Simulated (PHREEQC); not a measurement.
0.092 mol of Quartz (SiO2) reacts with 1 kg of water at 25 °C by the database's rate law, with 38 m² per mol, salt factor 1. O2 is buffered at 0.21 atm. No CO2 enters from the air. Nothing may precipitate in this run.

Base run: PHREEQC, ion-association model, phreeqc.dat. Each further column changes one thing. The table gives dissolved Si (mol/kgw).

| time (s) | base | surface area ten times larger | temperature from 25 to 40 °C |
|---|---|---|---|
| 400000 | 2.84e-8 | 2.84e-7 | 1.62e-7 |
| 1000000 | 7.10e-8 | 7.07e-7 | 4.04e-7 |
| 2520000 | 1.79e-7 | 1.77e-6 | 1.02e-6 |
| 6340000 | 4.49e-7 | 4.41e-6 | 2.54e-6 |
| 2.52e7 | 1.77e-6 | 1.64e-5 | 9.88e-6 |
| 6.34e7 | 4.41e-6 | 3.66e-5 | 2.38e-5 |
| 1.59e8 | 1.07e-5 | 6.91e-5 | 5.35e-5 |
| 4.00e8 | 2.49e-5 | 9.78e-5 | 0.000104 |

 At this temperature some constants are extrapolated from 25 °C, and those without enthalpy data are left unchanged.
